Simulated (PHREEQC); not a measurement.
PHREEQC input (ion-association model, phreeqc.dat):

```
SOLUTION 1
  temp 20
  units mol/kgw
  pH 7 charge
  Cl 0.124
  Ca 0.062
END
```

Output (species under 1e-10 mol/kgw left out):

```
Initial solution 1.

-----------------------------Solution composition------------------------------

	Elements           Molality       Moles

	Ca                6.200e-02   6.200e-02
	Cl                1.240e-01   1.240e-01

----------------------------Description of solution----------------------------

                                       pH  =   6.974      Charge balance
                                       pe  =   4.000
    Specific Conductance (µS/cm,  20°C)  = 10826
                        Density (g/cm³)  =   1.00388
                               Volume (L)  =   1.00299
                        Activity of water  =   0.997
                 Ionic strength (mol/kgw)  =   1.860e-01
                       Mass of water (kg)  =   1.000e+00
                 Total alkalinity (eq/kg)  =  -2.304e-18
                       Temperature (°C)  =  20.00
                  Electrical balance (eq)  =  -1.337e-13
 Percent error, 100*(Cat-|An|)/(Cat+|An|)  =  -0.00
                               Iterations  =   4
                                  Total H  = 1.110124e+02
                                  Total O  = 5.550622e+01

----------------------------Distribution of species----------------------------

                                               Log       Log       Log    mole V
   Species          Molality    Activity  Molality  Activity     Gamma  cm³/mol

   H+              1.325e-07   1.062e-07    -6.878    -6.974    -0.096      0.00
   OH-             8.993e-08   6.427e-08    -7.046    -7.192    -0.146     -3.77
   H2O             5.551e+01   9.968e-01     1.744    -0.001     0.000     18.05
Ca            6.200e-02
   Ca+2            6.200e-02   2.050e-02    -1.208    -1.688    -0.481    -17.34
   CaOH+           4.252e-08   3.195e-08    -7.371    -7.496    -0.124     (0)
Cl            1.240e-01
   Cl-             1.240e-01   8.962e-02    -0.907    -1.048    -0.141     18.26

------------------------------Saturation indices-------------------------------

  Phase               SI** log IAP   log K(293 K,   1 atm)

  H2(g)           -21.99    -25.08   -3.09  H2
  H2O(g)           -1.64     -0.00    1.63  H2O
  O2(g)           -41.02    -43.87   -2.85  O2

**For a gas, SI = log10(fugacity). Fugacity = pressure * phi / 1 atm.
  For ideal gases, phi = 1.
```

This is a speciation only: nothing precipitates in the calculation. Rows of some solids may be left out of the saturation table. The pe isn't typed and stays at its default of 4, so the indices of metals, sulfur and redox gases mean little.
